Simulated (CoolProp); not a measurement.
CF3OCH3 (HFE-143m) at several states: fugacity coefficient from the reference equation and from simpler models built on Tc = 377.9 K, pc = 3.645 MPa, ω = 0.289; each cubic takes its own stable root.

Model: reference Helmholtz-energy equation of state, Akasaka 2012, in CoolProp.

```
T (K)  p (MPa)   phase  reference  Redlich-Kwong  Soave-Redlich-Kwong  Peng-Robinson
-----  -------  ------  ---------  -------------  -------------------  -------------
325.6   0.0323     gas     0.9944         0.9954               0.9951         0.9947
365.8     0.58     gas     0.9346         0.9410               0.9401         0.9342
322.3      7.2  liquid     0.1538         0.2010               0.1676         0.1588
273.3     0.17     gas     0.9440         0.9609               0.9564         0.9542
363.3      7.2  liquid     0.3121         0.3519               0.3393         0.3213
```
